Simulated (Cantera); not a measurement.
**SiO₂ + H₂ (sublimation and decomposition of ceramics)**

Input: 1 mol SiO₂, a varied amount of H₂, held at 7.20 Pa.

Cantera equilibrium calculation (NASA polynomials, part measured and part estimated; ideal gas, pure solids and liquids). Candidate condensed phases: H₂O, Si, SiO₂; 18 gas species. The tables hold silica as quartz up to 1696 K and as liquid above; real silica turns to tridymite and cristobalite and melts near 1996 K. Equilibrium is a limit: real reactors are often held back by kinetics, nucleation or transport.

Q: Map the stable condensed phases over T = 1425, 1525, 1625, 1725, 1825, 1925, 2025, 2125, 2225, 2325, 2425, 2525, 2625 K and n(H₂) in mol = 0.48, 0.57, 0.68, 0.8, 0.95, 1.1, 1.3, 1.6, 1.9, 2.2, 2.7.

A: 
```
T in K \ n(H₂) in mol
         0.48 0.57 0.68  0.8 0.95  1.1  1.3  1.6  1.9  2.2  2.7
   2625     A    A    A    A    A    A    A    A    A    A    A
   2525     A    A    A    A    A    A    A    A    A    A    A
   2425     A    A    A    A    A    A    A    A    A    A    A
   2325     A    A    A    A    A    A    A    A    A    A    A
   2225     A    A    A    A    A    A    A    A    A    A    A
   2125     A    A    A    A    A    A    A    A    A    A    A
   2025     B    B    B    B    B    B    A    A    A    A    A
   1925     B    B    B    B    B    B    B    B    B    A    A
   1825     B    B    B    B    B    B    B    B    B    B    B
   1725     B    B    B    B    B    B    B    B    B    B    B
   1625     B    B    B    B    B    B    B    B    B    B    B
   1525     B    B    B    B    B    B    B    B    B    B    B
   1425     B    B    B    B    B    B    B    B    B    B    B
```
A: gas only; B: SiO₂.
